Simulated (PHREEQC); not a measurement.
Part of a PHREEQC output (ion-association model, wateq4f.dat) (species under 1e-09 mol/kgw left out):

```
Initial solution 1.

-----------------------------Solution composition------------------------------

	Elements           Molality       Moles

	K                 4.800e-03   4.800e-03
	Na                6.600e-03   6.600e-03
	P                 1.600e-03   1.600e-03

----------------------------Description of solution----------------------------

                                       pH  =  11.830      Charge balance
                                       pe  =   4.000
                        Activity of water  =   1.000
                 Ionic strength (mol/kgw)  =   1.409e-02
                       Mass of water (kg)  =   1.000e+00
                 Total alkalinity (eq/kg)  =   9.800e-03
                       Temperature (°C)  =  25.00
                  Electrical balance (eq)  =  -7.083e-15
 Percent error, 100*(Cat-|An|)/(Cat+|An|)  =  -0.00
                               Iterations  =  10
                                  Total H  = 1.110211e+02
                                  Total O  = 5.552026e+01

----------------------------Distribution of species----------------------------

                                               Log       Log       Log    mole V
   Species          Molality    Activity  Molality  Activity     Gamma  cm³/mol

   OH-             7.640e-03   6.758e-03    -2.117    -2.170    -0.053     (0)
   H2O             5.551e+01   9.996e-01     1.744    -0.000     0.000     18.07
K             4.800e-03
   K+              4.794e-03   4.243e-03    -2.319    -2.372    -0.053     (0)
   KHPO4-          5.972e-06   5.323e-06    -5.224    -5.274    -0.050     (0)
Na            6.600e-03
   Na+             6.592e-03   5.857e-03    -2.181    -2.232    -0.051     (0)
   NaHPO4-         8.245e-06   7.348e-06    -5.084    -5.134    -0.050     (0)
P             1.600e-03
   HPO4-2          1.026e-03   6.434e-04    -2.989    -3.192    -0.203     (0)
   PO4-3           5.598e-04   1.959e-04    -3.252    -3.708    -0.456     (0)
   NaHPO4-         8.245e-06   7.348e-06    -5.084    -5.134    -0.050     (0)
   KHPO4-          5.972e-06   5.323e-06    -5.224    -5.274    -0.050     (0)
   H2PO4-          1.722e-08   1.535e-08    -7.764    -7.814    -0.050     (0)

------------------------------Saturation indices-------------------------------

  Phase               SI** log IAP   log K(298 K,   1 atm)

  H2(g)           -31.66    -34.81   -3.15  H2
  H2O(g)           -1.51     -0.00    1.51  H2O
  O2(g)           -19.87    -22.76   -2.89  O2

**For a gas, SI = log10(fugacity). Fugacity = pressure * phi / 1 atm.
  For ideal gases, phi = 1.
```

Task: What share of the P does its main species hold, and what mean charge does dissolved P carry?

Result: HPO4-2 holds 64 % of the P; over all its species the charge per P is -2.34.

This is a speciation only: nothing precipitates in the calculation. H3PO4, which wateq4f.dat lacks, is added to it with the constant of phreeqc.dat. Rows of some solids may be left out of the saturation table. The pe isn't typed and stays at its default of 4, so the indices of metals, sulfur and redox gases mean little.
